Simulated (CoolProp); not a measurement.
A single-stage vapour-compression cycle with the fluid: evaporating at 196.15 K (dew point), condensing at 219.15 K (bubble point), superheat 5 K, subcooling 8 K, compressor efficiency 0.7, no pressure losses. The same conditions are run with several fluids, on thermodynamics alone (safety and materials aside).

Computed with CoolProp (reference Helmholtz-energy equation of state of each fluid (C2F6 (R116): Lemmon 2006; CHF3 (R23): Penoncello 2003; nitrous oxide: Lemmon 2006; ethylene: Smukala 2000; ethane: Bücker 2006; propane: Lemmon 2009)).

```csv
fluid,cooling COP,pressure ratio,discharge temperature (K),refrigerating effect (kJ/kg),volumetric capacity (kJ/m³)
C2F6 (R116),5.69,2.93,233.5,105,973
CHF3 (R23),5.51,3.02,265.2,?,1290
nitrous oxide,5.42,2.88,?,?,1780
ethylene,5.41,2.40,262.0,408,2880
ethane,5.57,2.62,257.4,443,1520
propane,5.69,3.66,257.4,434,183
```

Question: What belongs in the gaps?

Answer: 
- CHF3 (R23), refrigerating effect (kJ/kg): 220
- nitrous oxide, discharge temperature (K): 280.0
- nitrous oxide, refrigerating effect (kJ/kg): 339
